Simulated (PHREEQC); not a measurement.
2.1 g of hydrous ferric oxide (600 m²/g; 0.2 weak and 0.005 strong sites per Fe, Dzombak-Morel constants, diffuse double layer) in 1 kg of water with 0.001 mol/kgw of an inert sodium salt and 7.1 mmol/kgw ZnSO4, 0.12 mmol/kgw BaCl2 and 0.0064 mmol/kgw PbCl2, at 25 °C; the pH is set by adding NaOH or the inert anion's acid. Oxygen is held at 0.21 atm. CO2 from the air is kept out. No solid was allowed to form.

Model: ion-association model, wateq4f.dat, run in PHREEQC.

```csv
pH,S sorbed (%),Zn sorbed (%),Ba sorbed (%),Pb sorbed (%),surface charge σ (C/m²)
4,31.2,0.2,0.0,88.5,0.028
4.38,30.8,0.8,0.1,96.3,0.027
4.75,30.1,1.5,0.0,97.9,0.027
5.12,28.6,…,0.0,98.2,0.026
5.5,26.2,…,0.0,98.5,0.024
5.88,23.2,17.5,0.0,98.9,0.022
6.25,20.9,31.0,0.0,99.3,0.023
6.62,19.8,39.5,0.0,99.4,0.026
7,19.4,43.5,0.0,99.5,0.030
7.38,19.0,45.2,0.0,99.4,0.035
7.75,18.2,46.0,0.0,99.4,0.040
8.12,…,46.1,0.0,99.2,0.045
8.5,14.6,…,0.0,99.1,0.048
8.88,10.6,43.2,0.0,99.1,0.045
9.25,5.3,39.9,0.0,99.4,0.038
9.62,…,37.0,0.0,99.5,0.027
10,0.3,35.4,0.1,99.6,0.016
```

Question: Some entries are withheld; supply them.

Answer: 
- 5.12, Zn sorbed (%): 2.5
- 5.5, Zn sorbed (%): 6.4
- 8.12, S sorbed (%): 16.8
- 8.5, Zn sorbed (%): 45.4
- 9.62, S sorbed (%): 1.6

Along this series the solution becomes supersaturated in solids that the run did not let form, among them Barite, Zn(OH)2-e, Zn4(OH)6SO4, Zn5(OH)8Cl2.
